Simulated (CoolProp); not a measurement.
A single-stage vapour-compression cycle with the fluid: evaporating at 262.15 K (dew point), condensing at 312.15 K (bubble point), superheat 10 K, subcooling 2 K, compressor efficiency 0.75, no pressure losses. The same conditions are run with several fluids, on thermodynamics alone (safety and materials aside).

Computed with CoolProp (reference Helmholtz-energy equation of state of each fluid (R1336mzz(Z): McLinden 2020; R1234ze(E): Thol 2016; CH2F2 (R32): Tillner-Roth 1997; R227EA: Lemmon 2016; chlorine: Thol 2021; R125: Lemmon 2005)).

| fluid | cooling COP | pressure ratio | discharge temperature (K) | refrigerating effect (kJ/kg) | volumetric capacity (kJ/m³) |
|---|---|---|---|---|---|
| R1336mzz(Z) | 3.23 | 8.75 | 324.8 | 134 | 139 |
| R1234ze(E) | ? | 5.27 | ? | 134 | 1010 |
| CH2F2 (R32) | 2.96 | 4.30 | 383.1 | 254 | 3680 |
| R227EA | 2.88 | 5.38 | 317.2 | 82.0 | 823 |
| chlorine | 3.19 | ? | 425.8 | 231 | 1910 |
| R125 | 2.67 | 4.21 | 330.3 | ? | 2380 |

Task: What belongs in the gaps?

Result: 
- R1234ze(E), cooling COP: 3.10
- R1234ze(E), discharge temperature (K): 330.7
- chlorine, pressure ratio: 4.41
- R125, refrigerating effect (kJ/kg): 86.0
